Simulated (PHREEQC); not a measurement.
Part of a PHREEQC output (ion-association model, wateq4f.dat) (species under 1e-09 mol/kgw left out):

```
Initial solution 1.

-----------------------------Solution composition------------------------------

	Elements           Molality       Moles

	Fe(2)             4.200e-05   4.200e-05
	Na                3.800e-02   3.800e-02
	S(6)              2.190e-01   2.190e-01
	Zn                2.000e-01   2.000e-01

----------------------------Description of solution----------------------------

                                       pH  =   5.498      Charge balance
                                       pe  =   4.000
                        Activity of water  =   0.995
                 Ionic strength (mol/kgw)  =   4.032e-01
                       Mass of water (kg)  =   1.000e+00
                 Total alkalinity (eq/kg)  =   1.255e-16
                       Temperature (°C)  =  25.00
                  Electrical balance (eq)  =   1.183e-16
 Percent error, 100*(Cat-|An|)/(Cat+|An|)  =   0.00
                               Iterations  =   8
                                  Total H  = 1.110125e+02
                                  Total O  = 5.638240e+01

----------------------------Distribution of species----------------------------

                                               Log       Log       Log    mole V
   Species          Molality    Activity  Molality  Activity     Gamma  cm³/mol

   H+              4.120e-06   3.180e-06    -5.385    -5.498    -0.113      0.00
   OH-             4.820e-09   3.132e-09    -8.317    -8.504    -0.187     (0)
   H2O             5.551e+01   9.948e-01     1.744    -0.002     0.000     18.07
Fe(2)         4.200e-05
   Fe+2            2.537e-05   6.745e-06    -4.596    -5.171    -0.575     (0)
   FeSO4           1.663e-05   1.825e-05    -4.779    -4.739     0.040     (0)
Na            3.800e-02
   Na+             3.527e-02   2.518e-02    -1.453    -1.599    -0.146     (0)
   NaSO4-          2.727e-03   1.920e-03    -2.564    -2.717    -0.152     (0)
S(6)          2.190e-01
   ZnSO4           7.593e-02   8.332e-02    -1.120    -1.079     0.040     (0)
   SO4-2           6.799e-02   1.521e-02    -1.168    -1.818    -0.650     (0)
   Zn(SO4)2-2      3.618e-02   1.030e-02    -1.441    -1.987    -0.546     (0)
   NaSO4-          2.727e-03   1.920e-03    -2.564    -2.717    -0.152     (0)
   FeSO4           1.663e-05   1.825e-05    -4.779    -4.739     0.040     (0)
   HSO4-           6.909e-06   4.703e-06    -5.161    -5.328    -0.167     (0)
Zn            2.000e-01
   Zn+2            8.787e-02   2.336e-02    -1.056    -1.631    -0.575     (0)
   ZnSO4           7.593e-02   8.332e-02    -1.120    -1.079     0.040     (0)
   Zn(SO4)2-2      3.618e-02   1.030e-02    -1.441    -1.987    -0.546     (0)
   ZnOH+           1.097e-05   8.015e-06    -4.960    -5.096    -0.136     (0)
   Zn(OH)2         2.624e-08   2.879e-08    -7.581    -7.541     0.040     (0)

------------------------------Saturation indices-------------------------------

  Phase               SI** log IAP   log K(298 K,   1 atm)

  Bianchite        -1.70     -3.46   -1.76  ZnSO4:6H2O
  Goslarite        -1.51     -3.47   -1.96  ZnSO4:7H2O
  H2(g)           -19.00    -22.15   -3.15  H2
  H2O(g)           -1.51     -0.00    1.51  H2O
  Melanterite      -4.80     -7.00   -2.21  FeSO4:7H2O
  Mirabilite       -3.92     -5.04   -1.11  Na2SO4:10H2O
  O2(g)           -45.20    -48.09   -2.89  O2
  Thenardite       -4.84     -5.02   -0.18  Na2SO4
  Zincite(c)       -1.78      9.36   11.14  ZnO
  Zincosite        -6.46     -3.45    3.01  ZnSO4
  Zn(OH)2-a        -3.09      9.36   12.45  Zn(OH)2
  Zn(OH)2-b        -2.39      9.36   11.75  Zn(OH)2
  Zn(OH)2-c        -2.84      9.36   12.20  Zn(OH)2
  Zn(OH)2-e        -2.14      9.36   11.50  Zn(OH)2
  Zn(OH)2-g        -2.35      9.36   11.71  Zn(OH)2
  Zn2(OH)2SO4      -1.59      5.91    7.50  Zn2(OH)2SO4
  Zn3O(SO4)2      -16.56      2.46   19.02  ZnO:2ZnSO4
  Zn4(OH)6SO4      -3.77     24.63   28.40  Zn4(OH)6SO4
  ZnMetal         -35.39     -9.63   25.76  Zn
  ZnO(a)           -1.95      9.36   11.31  ZnO
  ZnSO4:H2O        -2.88     -3.45   -0.57  ZnSO4:H2O

**For a gas, SI = log10(fugacity). Fugacity = pressure * phi / 1 atm.
  For ideal gases, phi = 1.
```

Task: What share of the S does its main species hold, and what mean charge does dissolved S carry?

Result: ZnSO4 holds 35 % of the S; over all its species the charge per S is -0.96.

Precipitation was switched off in this run. Rows of some solids may be left out of the saturation table. The pe isn't typed and stays at its default of 4, so the indices of metals, sulfur and redox gases mean little.
